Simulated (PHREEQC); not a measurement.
BaCl2 is added in steps, without added water, to 1 kg of water holding 130 mmol/kgw Pb(NO3)2, 1.7 mmol/kgw HF and 1.3 mmol/kgw Cu(NO3)2, at 13 °C. Oxygen is held at 0.21 atm. The system is closed to CO2. The run lets BaF2, PbF2, Matlockite, Cu(OH)2, Atacamite, Cu2(OH)3NO3, Litharge, Cotunnite, Laurionite, CuF2:2H2O precipitate or redissolve, and no other solid.

Base run: PHREEQC, ion-association model, wateq4f.dat. Each further column changes one thing. The table gives Pb+2 (mol/kgw).

```tsv
BaCl2 added (mol)	base	Cu(NO3)2 replaced by Ba(NO3)2 at the same molality	Pb(NO3)2 from 0.13 to 0.26 mol/kgw	temperature from 13 to 80 °C	no solid may form
0	0.0713	0.0713	0.110	0.0766	0.0713
0.0325	0.0587	0.0587	0.0955	0.0527	0.0598
0.07583	0.0378	0.0378	(withheld)	0.0330	(withheld)
0.1083	0.0242	0.0242	0.0627	0.0244	0.0408
0.1517	0.0106	0.0106	(withheld)	(withheld)	0.0330
0.1842	0.00507	0.00506	0.0342	(withheld)	0.0282
0.2275	0.00209	0.00208	0.0206	0.00845	0.0227
0.26	0.00121	0.00121	(withheld)	0.00608	0.0194
```

Task: Complete the blanks.

Result: 
- 0.07583, Pb(NO3)2 from 0.13 to 0.26 mol/kgw: 0.0763
- 0.07583, no solid may form: 0.0480
- 0.1517, Pb(NO3)2 from 0.13 to 0.26 mol/kgw: 0.0458
- 0.1517, temperature from 13 to 80 °C: 0.0172
- 0.1842, temperature from 13 to 80 °C: 0.0131
- 0.26, Pb(NO3)2 from 0.13 to 0.26 mol/kgw: 0.0124

The ionic strength passes 0.7 mol/kgw, the rough limit of the ion-association models, in part of: base; Cu(NO3)2 replaced by Ba(NO3)2 at the same molality; Pb(NO3)2 from 0.13 to 0.26 mol/kgw; temperature from 13 to 80 °C; no solid may form. Constants without temperature data keep their 25 °C values here. In at least one series the solution becomes supersaturated in solids that the run did not let form, among them Matlockite, Cotunnite. Solids allowed in the column 'Cu(NO3)2 replaced by Ba(NO3)2 at the same molality': BaF2, PbF2, Matlockite, Litharge, Cotunnite, Laurionite.
